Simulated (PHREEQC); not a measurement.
**Acid rinse or clean: speciation**

Solution (25 °C): 0.0043 mol/kgw HBr, 0.0019 mol/kgw CuSO4 and 0.012 mol/kgw MgCl2. Closed to the air; pH follows from the charge balance.

Computed with PHREEQC (ion-association model, wateq4f.dat).

Each row changes one thing in this solution. Precipitation was switched off in this run.

```
case                                            pH  ionic strength (mol/kgw)  Mg+2 (mol/kgw)  SI of Brucite (Mg(OH)2)
--------------------------------------------  ----  ------------------------  --------------  -----------------------
as made                                       2.45                    0.0446          0.0114                   -14.18
HBr from 0.0043 to 0.00645 mol/kgw            2.28                    0.0467          0.0114                   -14.54
temperature from 25 to 30 °C                  2.46                    0.0444          0.0113                   -13.85
diluted 2-fold with water                        ?                    0.0226               ?                   -13.85
CuSO4 left out                                   ?                    0.0403          0.0120                        ?
diluted 10-fold with water                    3.40                   0.00467         0.00118                        ?
MgCl2 from 0.012 to 0.018 mol/kgw             2.46                    0.0622          0.0173                   -14.03
CuSO4 replaced by K2SO4 at the same molality  2.45                    0.0430          0.0113                   -14.18
temperature from 25 to 40 °C                  2.46                    0.0440          0.0113                   -13.23
```

Problem. What belongs in the gaps?

Solution. 
- diluted 2-fold with water, pH: 2.73
- diluted 2-fold with water, Mg+2 (mol/kgw): 0.00574
- CuSO4 left out, pH: 2.43
- CuSO4 left out, SI of Brucite (Mg(OH)2): -14.19
- diluted 10-fold with water, SI of Brucite (Mg(OH)2): -13.09

Constants without temperature data keep their 25 °C values here.
